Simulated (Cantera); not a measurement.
Reactions in the system Cr-H-N-O

Cantera with NASA thermochemical tables; ideal gases at 1 bar, condensed phases pure. Values are per mole of reaction as written; species without (g) are pure solids or liquids, kept so even where they would boil at 1 bar.

3 H₂O(g) + Cr₂N → 6 H(g) + CrN + CrO₃(g)

```json
[
 {"T (K)": "1373", "ΔH° (kJ)": "1799.9", "ΔS° (J/K)": "440.5", "ΔG° (kJ)": "1195.1", "log10 K": "-45.47"},
 {"T (K)": "1473", "ΔH° (kJ)": "1801.9", "ΔS° (J/K)": "441.9", "ΔG° (kJ)": "1151.0", "log10 K": "-40.81"},
 {"T (K)": "1573", "ΔH° (kJ)": "1803.3", "ΔS° (J/K)": "442.9", "ΔG° (kJ)": "1106.7", "log10 K": "-36.75"},
 {"T (K)": "1673", "ΔH° (kJ)": "1804.3", "ΔS° (J/K)": "443.5", "ΔG° (kJ)": "1062.4", "log10 K": "-33.17"},
 {"T (K)": "1773", "ΔH° (kJ)": "1804.9", "ΔS° (J/K)": "443.8", "ΔG° (kJ)": "1018.0", "log10 K": "-29.99"}
]
```
